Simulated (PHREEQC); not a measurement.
PHREEQC input (ion-association model, wateq4f.dat):

```
SOLUTION 1
  temp 25
  units mmol/kgw
  pH 7 charge
  Cl 8.8
  S(6) 0.56
  Cu(2) 0.44
  Mn(2) 0.12
END
```

Output (species under 1e-08 mol/kgw left out):

```
Initial solution 1.

-----------------------------Solution composition------------------------------

	Elements           Molality       Moles

	Cl                8.800e-03   8.800e-03
	Cu(2)             4.400e-04   4.400e-04
	Mn(2)             1.200e-04   1.200e-04
	S(6)              5.600e-04   5.600e-04

----------------------------Description of solution----------------------------

                                       pH  =   2.105      Charge balance
                                       pe  =   4.000
                        Activity of water  =   1.000
                 Ionic strength (mol/kgw)  =   1.057e-02
                       Mass of water (kg)  =   1.000e+00
                 Total alkalinity (eq/kg)  =  -8.800e-03
                       Temperature (°C)  =  25.00
                  Electrical balance (eq)  =  -1.952e-18
 Percent error, 100*(Cat-|An|)/(Cat+|An|)  =  -0.00
                               Iterations  =  10
                                  Total H  = 1.110212e+02
                                  Total O  = 5.550846e+01

----------------------------Distribution of species----------------------------

                                               Log       Log       Log    mole V
   Species          Molality    Activity  Molality  Activity     Gamma  cm³/mol

   H+              8.605e-03   7.844e-03    -2.065    -2.105    -0.040      0.00
   H2O             5.551e+01   9.997e-01     1.744    -0.000     0.000     18.07
Cl            8.800e-03
   Cl-             8.791e-03   7.894e-03    -2.056    -2.103    -0.047     (0)
   CuCl+           6.645e-06   5.975e-06    -5.178    -5.224    -0.046     (0)
   MnCl+           2.724e-06   2.457e-06    -5.565    -5.610    -0.045     (0)
   CuCl2           2.527e-08   2.533e-08    -7.597    -7.596     0.001     (0)
Cu(2)         4.400e-04
   Cu+2            4.201e-04   2.812e-04    -3.377    -3.551    -0.174     (0)
   CuSO4           1.320e-05   1.323e-05    -4.880    -4.879     0.001     (0)
   CuCl+           6.645e-06   5.975e-06    -5.178    -5.224    -0.046     (0)
   CuCl2           2.527e-08   2.533e-08    -7.597    -7.596     0.001     (0)
Mn(2)         1.200e-04
   Mn+2            1.141e-04   7.640e-05    -3.943    -4.117    -0.174     (0)
   MnSO4           3.122e-06   3.130e-06    -5.506    -5.504     0.001     (0)
   MnCl+           2.724e-06   2.457e-06    -5.565    -5.610    -0.045     (0)
S(6)          5.600e-04
   SO4-2           3.486e-04   2.304e-04    -3.458    -3.638    -0.180     (0)
   HSO4-           1.951e-04   1.757e-04    -3.710    -3.755    -0.046     (0)
   CuSO4           1.320e-05   1.323e-05    -4.880    -4.879     0.001     (0)
   MnSO4           3.122e-06   3.130e-06    -5.506    -5.504     0.001     (0)

------------------------------Saturation indices-------------------------------

  Phase               SI** log IAP   log K(298 K,   1 atm)

  Antlerite       -14.16     -5.87    8.29  Cu3(OH)4SO4
  Atacamite       -10.23     -2.89    7.34  Cu2(OH)3Cl
  Birnessite      -31.30     12.30   43.60  MnO2
  Brochantite     -20.55     -5.21   15.34  Cu4(OH)6SO4
  Chalcanthite     -4.55     -7.19   -2.64  CuSO4:5H2O
  Cu(OH)2          -7.98      0.66    8.64  Cu(OH)2
  CuOCuSO4        -18.06     -6.53   11.53  CuO:CuSO4
  CuSO4           -10.20     -7.19    3.01  CuSO4
  H2(g)           -12.21    -15.36   -3.15  H2
  H2O(g)           -1.51     -0.00    1.51  H2O
  Hausmannite     -48.54     12.49   61.03  Mn3O4
  Langite         -22.00     -5.21   16.79  Cu4(OH)6SO4:H2O
  Manganite       -19.14      6.20   25.34  MnOOH
  Melanothallite  -11.49     -7.76    3.73  CuCl2
  MnCl2:4H2O      -11.03     -8.32    2.71  MnCl2:4H2O
  MnSO4           -10.42     -7.75    2.67  MnSO4
  Nsutite         -30.26     12.30   42.56  MnO2
  O2(g)           -58.77    -61.66   -2.89  O2
  Pyrochroite     -15.11      0.09   15.20  Mn(OH)2
  Pyrolusite      -29.08     12.30   41.38  MnO2
  Tenorite         -6.96      0.66    7.62  CuO

**For a gas, SI = log10(fugacity). Fugacity = pressure * phi / 1 atm.
  For ideal gases, phi = 1.
```

No solid was allowed to form. Rows of some solids may be left out of the saturation table. The pe isn't typed and stays at its default of 4, so the indices of metals, sulfur and redox gases mean little.
